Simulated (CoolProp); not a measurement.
The fluid at 383.78 K and 11.3 MPa expands adiabatically to 1.53 MPa with isentropic efficiency 0.8. The same conditions are run with several fluids, on thermodynamics alone (safety and materials aside).

Values from CoolProp's reference Helmholtz-energy equation of state of each fluid (CHF3 (R23): Penoncello 2003; R134a: Tillner-Roth 1994; hydrogen sulfide: Lemmon 2006; carbonyl sulfide: Lemmon 2006; R115: Lemmon 2016).

Problem. Rank CHF3 (R23), R134a, hydrogen sulfide, carbonyl sulfide, R115 by work (kJ/kg), highest first.

Solution. hydrogen sulfide (45.1), CHF3 (R23) (42.0), carbonyl sulfide (18.7), R134a (12.1), R115 (11.5)

| fluid | final temperature (K) | final phase | final density (kg/m³) |
|---|---|---|---|
| CHF3 (R23) | 268.0 | gas | 60.0 |
| R134a | 329.2 | two-phase, vapour fraction 0.479 | 151 |
| hydrogen sulfide | 287.3 | two-phase, vapour fraction 0.538 | 46.5 |
| carbonyl sulfide | 305.5 | two-phase, vapour fraction 0.419 | 99.9 |
| R115 | 319.7 | two-phase, vapour fraction 0.750 | 165 |
